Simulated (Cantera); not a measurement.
Charge: 1 mol SiC, 2.1 mol CO2, 390 mol N2, held at 1775 K and 0.00150 Torr.

Cantera equilibrium calculation (NASA polynomials, part measured and part estimated; ideal gas, pure solids and liquids). Candidate condensed phases: C, Si, SiC, SiO2, Si2N2O, Si3N4; 34 gas species. Kinetics and transport are ignored.

**Question.** What is the equilibrium state?

**Answer.** x(N2): 0.989
x(CO): 0.00775
x(SiO): 0.00254
x(CO2): 0.000117
x(O): 0.000115
x(NO): 1.58e-5
x(O2): 2.87e-6
gas amount: 394.1 mol
log10 activity of Si(l) (absent): -9.92
log10 activity of C(graphite) (absent): -10.05
